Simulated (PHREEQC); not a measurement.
Dissolve 0.0006 mol Na2S, 0.0017 mol H3AsO3 and 0.0075 mol (NH4)2HPO4 per kg of water at 25 °C. Closed to the air; pH follows from the charge balance.

The numbers come from PHREEQC with the ion-association model, wateq4f.dat.

### Question
Give the saturation index SI = log(IAP/K) of As2S3(am) (As2S3), Orpiment (As2S3), before anything precipitates. Which could form?

### Answer
As2S3(am) -1.34; Orpiment +0.06. Supersaturated: Orpiment. (pH 8.23.)

H3PO4, which wateq4f.dat lacks, is added to it with the constant of phreeqc.dat.

A positive SI says that a solid can form, not how fast.
